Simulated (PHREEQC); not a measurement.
A solution holds 0.0019 mol/kgw Cu(BF4)2, 0.0017 mol/kgw HCl, 0.12 mol/kgw Na2SO4 and 0.0064 mol/kgw Na2HPO4, at 25 °C. Closed to the air; pH follows from the charge balance.

All values are PHREEQC results (ion-association model, wateq4f.dat), not measurements.

Give the saturation index SI = log(IAP/K) of Tenorite (CuO), CuF2:2H2O (CuF2:2H2O), Mirabilite (Na2SO4:10H2O), Cu(OH)2 (Cu(OH)2), before anything precipitates. Which could form?

Tenorite -3.69; CuF2:2H2O -3.75; Mirabilite -2.13; Cu(OH)2 -4.71. All of them are undersaturated. (pH 3.78.)

H3PO4, which wateq4f.dat lacks, is added to it with the constant of phreeqc.dat. Real BF4- forms and hydrolyses slowly; the run takes it at equilibrium. The database has no phosphate complexes of Cu.

A positive SI says that a solid can form, not how fast.
